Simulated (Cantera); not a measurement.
What does this Cantera script print?

```python
import numpy as np
import cantera as ct

gas_names = """
    C CH CH2 CH3 CH2OH CH3O CH4 CH3OH CO CO2 COOH C2 C2H CHCO,ketyl C2H2,acetylene C2H2,vinylidene
    CH2CO,ketene C2H3,vinyl CH3CO,acetyl C2H4 C2H4O,ethylen CH3CHO,ethanal CH3COOH (HCOOH)2 C2H5 C2H6
    CH3OCH3 C2H5OH C2O C3 C3H3,propargyl C3H4,allene C3H4,propyne C3H4,cyclo- C3H5,allyl C3H6,propylene
    C3H6,cyclo- C3H6O C3H7,n-propyl C3H7,i-propyl C3H8 C3H8O,1propanol C3H8O,2propanol C3O2 C4 C4H2
    C4H4,1,3-cyclo- C4H6,butadiene C4H6,2-butyne C4H6,cyclo- C4H8,1-butene C4H8,cis2-buten
    C4H8,tr2-butene C4H8,isobutene C4H8,cyclo- (CH3COOH)2 C4H9,n-butyl C4H9,i-butyl C4H9,s-butyl
    C4H9,t-butyl C4H10,isobutane C4H10,n-butane C5 C5H6,1,3cyclo- C5H8,cyclo- C5H10,1-pentene
    C5H10,cyclo- C5H11,pentyl C5H11,t-pentyl C5H12,n-pentane C5H12,i-pentane CH3C(CH3)2CH3 C6H2
    C6H5,phenyl C6H5O,phenoxy C6H6 C6H5OH,phenol C6H10,cyclo- C6H12,1-hexene C6H12,cyclo- C6H13,n-hexyl
    C7H7,benzyl C7H8 C7H8O,cresol C7H14,1-heptene C7H15,n-heptyl C7H16,n-heptane C8H8,styrene
    C8H10,ethylbenz C8H16,1-octene C8H17,n-octyl C8H18,isooctane C8H18,n-octane C9H19,n-nonyl
    C10H8,naphthale C10H21,n-decyl C12H9,o-bipheny C12H10,bipheny H HCO HO2 H2 HCHO,formaldehy HCOOH H2O
    H2O2 O OH O2 O3 Si SiC SiC2 SiC4H12 SiH SiH2 SiH3 SiH4 SiO SiO2 Si2 Si2C Si3
""".split()
cond_names = """
    C(gr) C6H6(L) C7H8(L) C8H18(L),n-octa H2O(s) H2O(L) Si(cr) Si(L) SiC(b) SiO2(Lqz) SiO2(hqz) SiO2(L)
""".split()


def load(file, names, dense=False):
    # The tables refer to 1 bar. Condensed volumes are neglected.
    table = {s.name: s for s in ct.Species.list_from_file(file)}
    out = []
    for n in names:
        d = dict(table[n].input_data)
        d["thermo"] = dict(d["thermo"], **{"reference-pressure": 1e5})
        if dense:
            d["equation-of-state"] = {"model": "constant-volume", "density": "1e6 g/cm^3"}
        out.append(ct.Species.from_dict(d))
    return out


gas = ct.Solution(thermo="ideal-gas", species=load("nasa_gas.yaml", gas_names))
cond = {s.name: ct.Solution(thermo="fixed-stoichiometry", species=[s], name=s.name)
        for s in load("nasa_condensed.yaml", cond_names, dense=True)}
atoms = {
    'TEOS': {'Si': 1, 'C': 8, 'H': 20, 'O': 4},
    'CO2': {'C': 1, 'O': 2},
}
top_T = {'C(gr)': 4500, 'SiC(b)': 3050}  # K; cautious upper limits of use, not melting points


def equilibrate(T, P, feed):
    n = {}
    for name, mol in feed.items():
        for a, k in atoms[name].items():
            n[a] = n.get(a, 0.0) + k * mol
    gas.TPX = T, P, n
    mass = sum(n.values()) * gas.mean_molecular_weight
    gas.equilibrate("TP")
    valid = [c for c in cond.values() if c.min_temp <= T <= top_T.get(c.name, c.max_temp)]
    mix = ct.Mixture([(gas, mass / gas.mean_molecular_weight)] + [(c, 0.0) for c in valid])
    mix.T, mix.P = T, P
    mix.equilibrate("TP", solver="vcs", rtol=1e-11, max_steps=5000)
    return mix


results = []
P = 3600  # Pa
for T in [823, 873, 923, 973, 1023, 1073, 1123, 1173, 1223, 1273, 1323, 1373]:
    for m in [2.6, 3.3, 4.4, 5.8, 7.5, 9.9, 13, 17]:
        feed = {'TEOS': 1, 'CO2': m}  # mol
        mix = equilibrate(T, P, feed)
        results.append((T, P, feed, dict(zip(mix.species_names, mix.species_moles))))

for T, P, feed, n in results:
    print(f"{T:7g} {feed['CO2']:10.4g}  " + (" + ".join(c for c in cond_names if n.get(c, 0) > 1e-12) or "gas only"))
```

It prints:

```
    823        2.6  C(gr) + SiO2(Lqz)
    823        3.3  C(gr) + SiO2(Lqz)
    823        4.4  C(gr) + SiO2(Lqz)
    823        5.8  C(gr) + SiO2(Lqz)
    823        7.5  C(gr) + SiO2(Lqz)
    823        9.9  C(gr) + SiO2(Lqz)
    823         13  C(gr) + SiO2(Lqz)
    823         17  C(gr) + SiO2(Lqz)
    873        2.6  C(gr) + SiO2(hqz)
    873        3.3  C(gr) + SiO2(hqz)
    873        4.4  C(gr) + SiO2(hqz)
    873        5.8  C(gr) + SiO2(hqz)
    873        7.5  C(gr) + SiO2(hqz)
    873        9.9  SiO2(hqz)
    873         13  SiO2(hqz)
    873         17  SiO2(hqz)
    923        2.6  C(gr) + SiO2(hqz)
    923        3.3  C(gr) + SiO2(hqz)
    923        4.4  C(gr) + SiO2(hqz)
    923        5.8  C(gr) + SiO2(hqz)
    923        7.5  SiO2(hqz)
    923        9.9  SiO2(hqz)
    923         13  SiO2(hqz)
    923         17  SiO2(hqz)
    973        2.6  C(gr) + SiO2(hqz)
    973        3.3  C(gr) + SiO2(hqz)
    973        4.4  C(gr) + SiO2(hqz)
    973        5.8  C(gr) + SiO2(hqz)
    973        7.5  SiO2(hqz)
    973        9.9  SiO2(hqz)
    973         13  SiO2(hqz)
    973         17  SiO2(hqz)
   1023        2.6  C(gr) + SiO2(hqz)
   1023        3.3  C(gr) + SiO2(hqz)
   1023        4.4  C(gr) + SiO2(hqz)
   1023        5.8  C(gr) + SiO2(hqz)
   1023        7.5  SiO2(hqz)
   1023        9.9  SiO2(hqz)
   1023         13  SiO2(hqz)
   1023         17  SiO2(hqz)
   1073        2.6  C(gr) + SiO2(hqz)
   1073        3.3  C(gr) + SiO2(hqz)
   1073        4.4  C(gr) + SiO2(hqz)
   1073        5.8  C(gr) + SiO2(hqz)
   1073        7.5  SiO2(hqz)
   1073        9.9  SiO2(hqz)
   1073         13  SiO2(hqz)
   1073         17  SiO2(hqz)
   1123        2.6  C(gr) + SiO2(hqz)
   1123        3.3  C(gr) + SiO2(hqz)
   1123        4.4  C(gr) + SiO2(hqz)
   1123        5.8  C(gr) + SiO2(hqz)
   1123        7.5  SiO2(hqz)
   1123        9.9  SiO2(hqz)
   1123         13  SiO2(hqz)
   1123         17  SiO2(hqz)
   1173        2.6  C(gr) + SiO2(hqz)
   1173        3.3  C(gr) + SiO2(hqz)
   1173        4.4  C(gr) + SiO2(hqz)
   1173        5.8  C(gr) + SiO2(hqz)
   1173        7.5  SiO2(hqz)
   1173        9.9  SiO2(hqz)
   1173         13  SiO2(hqz)
   1173         17  SiO2(hqz)
   1223        2.6  C(gr) + SiO2(hqz)
   1223        3.3  C(gr) + SiO2(hqz)
   1223        4.4  C(gr) + SiO2(hqz)
   1223        5.8  C(gr) + SiO2(hqz)
   1223        7.5  SiO2(hqz)
   1223        9.9  SiO2(hqz)
   1223         13  SiO2(hqz)
   1223         17  SiO2(hqz)
   1273        2.6  C(gr) + SiO2(hqz)
   1273        3.3  C(gr) + SiO2(hqz)
   1273        4.4  C(gr) + SiO2(hqz)
   1273        5.8  C(gr) + SiO2(hqz)
   1273        7.5  SiO2(hqz)
   1273        9.9  SiO2(hqz)
   1273         13  SiO2(hqz)
   1273         17  SiO2(hqz)
   1323        2.6  C(gr) + SiO2(hqz)
   1323        3.3  C(gr) + SiO2(hqz)
   1323        4.4  C(gr) + SiO2(hqz)
   1323        5.8  C(gr) + SiO2(hqz)
   1323        7.5  SiO2(hqz)
   1323        9.9  SiO2(hqz)
   1323         13  SiO2(hqz)
   1323         17  SiO2(hqz)
   1373        2.6  C(gr) + SiO2(hqz)
   1373        3.3  C(gr) + SiO2(hqz)
   1373        4.4  C(gr) + SiO2(hqz)
   1373        5.8  C(gr) + SiO2(hqz)
   1373        7.5  SiO2(hqz)
   1373        9.9  SiO2(hqz)
   1373         13  SiO2(hqz)
   1373         17  SiO2(hqz)
```

Equilibrium computed with Cantera from the NASA thermochemical tables; the gas is ideal and each condensed phase is pure. The feed counts by its element totals alone. The tables hold silica as quartz up to 1696 K and as liquid above; real silica turns to tridymite and cristobalite and melts near 1996 K.
